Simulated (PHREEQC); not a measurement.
Part of a PHREEQC output (ion-association model, wateq4f.dat) (species under 1e-09 mol/kgw left out):

```
Initial solution 1.

-----------------------------Solution composition------------------------------

	Elements           Molality       Moles

	Cl                3.900e-04   3.900e-04
	F                 1.590e-03   1.590e-03
	Na                4.900e-04   4.900e-04

----------------------------Description of solution----------------------------

                                       pH  =   3.169      Charge balance
                                       pe  =   4.000
                        Activity of water  =   1.000
                 Ionic strength (mol/kgw)  =   1.193e-03
                       Mass of water (kg)  =   1.000e+00
                 Total alkalinity (eq/kg)  =  -1.490e-03
                       Temperature (°C)  =  25.00
                  Electrical balance (eq)  =  -3.644e-16
 Percent error, 100*(Cat-|An|)/(Cat+|An|)  =  -0.00
                               Iterations  =   7
                                  Total H  = 1.110139e+02
                                  Total O  = 5.550622e+01

----------------------------Distribution of species----------------------------

                                               Log       Log       Log    mole V
   Species          Molality    Activity  Molality  Activity     Gamma  cm³/mol

   H+              7.028e-04   6.774e-04    -3.153    -3.169    -0.016      0.00
   H2O             5.551e+01   9.999e-01     1.744    -0.000     0.000     18.07
Cl            3.900e-04
   Cl-             3.900e-04   3.751e-04    -3.409    -3.426    -0.017     (0)
F             1.590e-03
   F-              8.002e-04   7.696e-04    -3.097    -3.114    -0.017     (0)
   HF              7.816e-04   7.818e-04    -3.107    -3.107     0.000     (0)
   HF2-            2.400e-06   2.309e-06    -5.620    -5.637    -0.017     (0)
   H2F2            1.593e-06   1.593e-06    -5.798    -5.798     0.000     (0)
   NaF             2.086e-07   2.087e-07    -6.681    -6.680     0.000     (0)
Na            4.900e-04
   Na+             4.898e-04   4.713e-04    -3.310    -3.327    -0.017     (0)
   NaF             2.086e-07   2.087e-07    -6.681    -6.680     0.000     (0)

------------------------------Saturation indices-------------------------------

  Phase               SI** log IAP   log K(298 K,   1 atm)

  H2(g)           -14.34    -17.49   -3.15  H2
  H2O(g)           -1.51     -0.00    1.51  H2O
  Halite           -8.33     -6.75    1.58  NaCl
  O2(g)           -54.51    -57.40   -2.89  O2

**For a gas, SI = log10(fugacity). Fugacity = pressure * phi / 1 atm.
  For ideal gases, phi = 1.
```

### Question
What share of the F does its main species hold, and what mean charge does dissolved F carry?

### Answer
F- holds 50 % of the F; over all its species the charge per F is -0.50.

Precipitation was switched off in this run. Complexes and solids missing from the database can't appear. Rows of some solids may be left out of the saturation table. The pe isn't typed and stays at its default of 4, so the indices of metals, sulfur and redox gases mean little.
